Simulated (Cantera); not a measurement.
Cantera run:

```python
import numpy as np
import cantera as ct

gas_names = """
    C CN CO CO2 C2 CCN CNC C2N2 C2O C3 C3O2 C4 C4N2 C5 N NCO NO NO2 NO3 N2 N2O O O2 O3 Ti TiO TiO2
""".split()
cond_names = """
    C(gr) Ti(a) Ti(b) Ti(L) TiC(s) TiC(L) TiN(s) TiN(L) TiO(a) TiO(b) TiO(L) TiO2(ru) TiO2(L) Ti2O3(a)
    Ti2O3(b) Ti2O3(L) Ti3O5(a) Ti3O5(b) Ti3O5(L) Ti4O7(s) Ti4O7(L)
""".split()


# ... load() reads the species with a 1 bar reference pressure and builds the phases ...
atoms = {
    'Ti': {'Ti': 1},
    'CO': {'C': 1, 'O': 1},
    'N2': {'N': 2},
}
top_T = {'C(gr)': 4500}  # K; cautious upper limits of use, not melting points


# ... equilibrate(T, P, feed) seeds the gas with the atoms and calls Mixture.equilibrate('TP', solver="vcs", rtol=1e-11, max_steps=5000) ...
results = []
feed = {'Ti': 1, 'CO': 0.4, 'N2': 19}  # mol
P = 14000  # Pa
for T in [925, 1025, 1125, 1225, 1325, 1425, 1525, 1625, 1725, 1825]:
    mix = equilibrate(T, P, feed)
    results.append((T, P, feed, dict(zip(mix.species_names, mix.species_moles))))
    x = sorted(zip(gas.X, gas.species_names), reverse=True)
    print(f"T = {T:g} K  P = {P:g} Pa  gas = {mix.phase_moles(0):.4g} mol")
    print("   x: " + "  ".join(f"{s} {v:.3e}" for v, s in x if v > 1e-05))
    print("   condensed (mol): " + ("  ".join(f"{mix.phase(i).name} {mix.phase_moles(i):.4g}"
          for i in range(1, mix.n_phases) if mix.phase_moles(i) > 1e-12) or "none"))
```

Result:

```
T = 925 K  P = 14000 Pa  gas = 18.61 mol
   x: N2 9.995e-01  CO 5.264e-04
   condensed (mol): C(gr) 0.3902  TiN(s) 0.8049  TiO2(ru) 0.1951
T = 1025 K  P = 14000 Pa  gas = 18.68 mol
   x: N2 9.941e-01  CO 5.880e-03
   condensed (mol): C(gr) 0.2901  TiN(s) 0.855  TiO2(ru) 0.145
T = 1125 K  P = 14000 Pa  gas = 18.9 mol
   x: N2 9.788e-01  CO 2.116e-02
   condensed (mol): C(gr) 6.924e-05  TiN(s) 1
T = 1225 K  P = 14000 Pa  gas = 18.9 mol
   x: N2 9.788e-01  CO 2.116e-02
   condensed (mol): C(gr) 1.587e-05  TiN(s) 1
T = 1325 K  P = 14000 Pa  gas = 18.9 mol
   x: N2 9.788e-01  CO 2.116e-02
   condensed (mol): C(gr) 4.572e-06  TiN(s) 1
T = 1425 K  P = 14000 Pa  gas = 18.9 mol
   x: N2 9.788e-01  CO 2.116e-02
   condensed (mol): C(gr) 1.548e-06  TiN(s) 1
T = 1525 K  P = 14000 Pa  gas = 18.9 mol
   x: N2 9.788e-01  CO 2.116e-02
   condensed (mol): C(gr) 4.318e-07  TiN(s) 1
T = 1625 K  P = 14000 Pa  gas = 18.9 mol
   x: N2 9.788e-01  CO 2.116e-02
   condensed (mol): TiN(s) 1
T = 1725 K  P = 14000 Pa  gas = 18.9 mol
   x: N2 9.788e-01  CO 2.116e-02
   condensed (mol): TiN(s) 1
T = 1825 K  P = 14000 Pa  gas = 18.9 mol
   x: N2 9.788e-01  CO 2.116e-02
   condensed (mol): TiN(s) 1
```

Method: chemical equilibrium by Gibbs-energy minimisation in Cantera with the NASA 1993 tables (ideal gas, pure condensed phases). Mutual solubility and eutectic melting of coexisting phases are not modelled. TiN: taken at fixed stoichiometry.
